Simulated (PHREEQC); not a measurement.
PHREEQC input (ion-association model, phreeqc.dat):

```
SOLUTION 1
  temp 75
  units mol/kgw
  pH 7 charge
  P 0.016
  B 0.0172
  Na 0.0086
  Cl 0.0027
  K 0.0027
END
```

Output:

```
Initial solution 1.

-----------------------------Solution composition------------------------------

	Elements           Molality       Moles

	B                 1.720e-02   1.720e-02
	Cl                2.700e-03   2.700e-03
	K                 2.700e-03   2.700e-03
	Na                8.600e-03   8.600e-03
	P                 1.600e-02   1.600e-02

----------------------------Description of solution----------------------------

                                       pH  =   2.673      Charge balance
                                       pe  =   4.000
    Specific Conductance (µS/cm,  75°C)  = 4341
                        Density (g/cm³)  =   0.97646
                               Volume (L)  =   1.02720
                        Activity of water  =   0.999
                 Ionic strength (mol/kgw)  =   1.368e-02
                       Mass of water (kg)  =   1.000e+00
                 Total alkalinity (eq/kg)  =  -7.400e-03
                       Temperature (°C)  =  75.00
                  Electrical balance (eq)  =  -2.491e-15
 Percent error, 100*(Cat-|An|)/(Cat+|An|)  =  -0.00
                               Iterations  =  10
                                  Total H  = 1.111034e+02
                                  Total O  = 5.562182e+01

----------------------------Distribution of species----------------------------

                                               Log       Log       Log    mole V
   Species          Molality    Activity  Molality  Activity     Gamma  cm³/mol

   H+              2.375e-03   2.123e-03    -2.624    -2.673    -0.049      0.00
   OH-             1.104e-10   9.660e-11    -9.957   -10.015    -0.058     -4.29
   H2O             5.551e+01   9.992e-01     1.744    -0.000     0.000     18.48
B             1.720e-02
   H3BO3           1.720e-02   1.725e-02    -1.764    -1.763     0.001     41.59
   H2BO3-          1.164e-08   1.022e-08    -7.934    -7.991    -0.057     (0)
Cl            2.700e-03
   Cl-             2.700e-03   2.365e-03    -2.569    -2.626    -0.058     17.70
H(0)          4.153e-17
   H2              2.076e-17   2.083e-17   -16.683   -16.681     0.001     28.58
K             2.700e-03
   K+              2.700e-03   2.364e-03    -2.569    -2.626    -0.058      9.99
   KHPO4-          1.880e-09   1.659e-09    -8.726    -8.780    -0.054     35.66
Na            8.600e-03
   Na+             8.600e-03   7.564e-03    -2.066    -2.121    -0.056      0.13
   NaHPO4-         6.017e-09   5.308e-09    -8.221    -8.275    -0.054     33.73
   NaOH            7.284e-23   7.307e-23   -22.138   -22.136     0.001     (0)
O(0)          0.000e+00
   O2              0.000e+00   0.000e+00   -45.201   -45.199     0.001     32.99
P             1.600e-02
   H2PO4-          1.097e-02   9.681e-03    -1.960    -2.014    -0.054     31.71
   H3PO4           5.026e-03   5.042e-03    -2.299    -2.297     0.001     48.99
   HPO4-2          5.981e-07   3.599e-07    -6.223    -6.444    -0.221      3.78
   NaHPO4-         6.017e-09   5.308e-09    -8.221    -8.275    -0.054     33.73
   KHPO4-          1.880e-09   1.659e-09    -8.726    -8.780    -0.054     35.66
   PO4-3           5.862e-16   1.798e-16   -15.232   -15.745    -0.513    -28.89

------------------------------Saturation indices-------------------------------

  Phase               SI** log IAP   log K(348 K,   1 atm)

  H2(g)           -13.55    -16.68   -3.13  H2
  H2O(g)           -0.42     -0.00    0.42  H2O
  Halite           -6.35     -4.75    1.60  NaCl
  O2(g)           -42.10    -45.20   -3.10  O2
  Sylvite          -6.37     -5.25    1.11  KCl

**For a gas, SI = log10(fugacity). Fugacity = pressure * phi / 1 atm.
  For ideal gases, phi = 1.
```

This is a speciation only: nothing precipitates in the calculation. At this temperature some constants are extrapolated from 25 °C, and those without enthalpy data are left unchanged. Rows of some solids may be left out of the saturation table. The pe isn't typed and stays at its default of 4, so the indices of metals, sulfur and redox gases mean little. Solids whose constants lack an enthalpy keep their 25 °C log K in the table.
